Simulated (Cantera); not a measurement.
Predominance diagram of Fe at 1177 °C against the partial pressures of O2 and SO2 (log10, bar). Cantera with NASA thermochemical tables; ideal gases at 1 bar, condensed phases pure. Candidates: Fe(γ), FeO(s), FeS(s), Fe2O3(s), Fe3O4(s). Only these pure phases compete in this equilibrium. FeO, FeS: taken at fixed stoichiometry.

```
log p(SO2) \ log p(O2)
        columns: -30, -27.9, -25.9, -23.8, -21.7, -19.7, -17.6, -15.5, -13.5, -11.4, -9.3, -7.3, -5.2, -3.1, -1.1, 1
      1  A A A A A A A A A A A B B B C C
   -0.2  A A A A A A A A A A D B B B C C
   -1.4  A A A A A A A A A A E B B B C C
   -2.6  A A A A A A A A A D E B B B C C
   -3.9  A A A A A A A A D D E B B B C C
   -5.1  A A A A A A A A D E E B B B C C
   -6.3  A A A A A A A D D E E B B B C C
   -7.5  A A A A A A A D F E E B B B C C
   -8.7  A A A A A A D D F E E B B B C C
   -9.9  A A A A A A D F F E E B B B C C
  -11.1  A A A A A D F F F E E B B B C C
  -12.4  A A A A D D F F F E E B B B C C
  -13.6  A A A A D F F F F E E B B B C C
  -14.8  A A A D D F F F F E E B B B C C
    -16  A A A D F F F F F E E B B B C C
```

A: out of reach (another gas would pass 10 bar, or a non-metal would condense); B: Fe3O4(s); C: Fe2O3(s); D: FeS(s); E: FeO(s); F: Fe(γ).
